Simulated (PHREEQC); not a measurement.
A solution holds 0.019 mol/kgw Na2HAsO4, 0.00059 mol/kgw NaOH and 0.15 mol/kgw CaCl2, at 25 °C. Closed to the air; pH follows from the charge balance.

Computed with PHREEQC (ion-association model, wateq4f.dat).

### Question
The ionic strength comes out as 0.509 mol/kgw. What activity coefficients do H2AsO4-, OH-, HAsO4-2, Ca+2, AsO4-3 get?

### Answer
H2AsO4- 0.73, OH- 0.63, HAsO4-2 0.29, Ca+2 0.26, AsO4-3 0.062.

No solid was allowed to form. The solution is supersaturated, for example in Ca3(AsO4)2:4w, so a real one may precipitate; this is no full list. The database has no arsenate complexes of Ca.
